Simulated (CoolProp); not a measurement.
CF3OCH3 (HFE-143m) along the isobar 4.53 bar: density (kg/m³) from the reference equation and from simpler models built on Tc = 377.9 K, pc = 36.45 bar, ω = 0.289; each cubic takes its own stable root.

Values from CoolProp's reference Helmholtz-energy equation of state, Akasaka 2012.

| T (K) | phase | reference | van der Waals | Peng-Robinson |
|---|---|---|---|---|
| 270 | liquid | 1180 | 22.14 | 1123 |
| 281.6 | liquid | 1145 | 21.03 | 1087 |
| 293.1 | gas | 21.31 | 20.04 | 20.89 |
| 304.6 | gas | 20.07 | 19.14 | 19.81 |
| 316.2 | gas | 19.01 | 18.33 | 18.86 |
| 327.7 | gas | 18.10 | 17.59 | 18.01 |
| 339.2 | gas | 17.30 | 16.91 | 17.25 |
| 350.8 | gas | 16.57 | 16.29 | 16.56 |
| 362.3 | gas | 15.93 | 15.71 | 15.93 |
| 373.9 | gas | 15.33 | 15.17 | 15.34 |
| 385.4 | gas | 14.79 | 14.67 | 14.81 |
| 396.9 | gas | 14.30 | 14.21 | 14.32 |
| 408.5 | gas | 13.83 | 13.77 | 13.86 |
| 420 | gas | 13.41 | 13.37 | 13.43 |

At some of these states van der Waals gives the other phase, because its saturation line lies elsewhere.
